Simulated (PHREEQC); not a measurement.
Consider water at 25 °C with 2.2 mol NaBr, 0.27 mol SrCl2 and 0.0019 mol H4SiO4 per kg of water. It is in equilibrium with CO2 at log p = 0 (atm). Otherwise closed; pH follows from the charge balance.

The numbers come from PHREEQC with the Pitzer model, pitzer.dat.

Give the saturation index SI = log(IAP/K) of Halite (NaCl), SiO2(a) (SiO2), Nahcolite (NaHCO3), before anything precipitates. Which could form?

Halite -1.76; SiO2(a) +0.14; Nahcolite -3.60. Supersaturated: SiO2(a). (pH 3.53.)

In brines, pH and single-ion activities rest on the MacInnes convention.

A positive SI says that a solid can form, not how fast.
